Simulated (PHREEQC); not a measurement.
Make-up at 20 °C: 0.0041 mol/kgw Na2SiO3 and 0.046 mol/kgw (CH3)4NCl. Closed to the air; pH follows from the charge balance.

Model: ion-association model, phreeqc.dat, run in PHREEQC.

**Question.** Give the saturation index SI = log(IAP/K) of Quartz (SiO2), Chalcedony (SiO2), Halite (NaCl), SiO2(a) (SiO2), before anything precipitates. Which could form?

**Answer.** Quartz -0.21; Chalcedony -0.65; Halite -5.17; SiO2(a) -1.51. All of them are undersaturated. (pH 11.67.)

(CH3)4N+ isn't in the database: it is added as a free cation with an ion size of 4 Å.
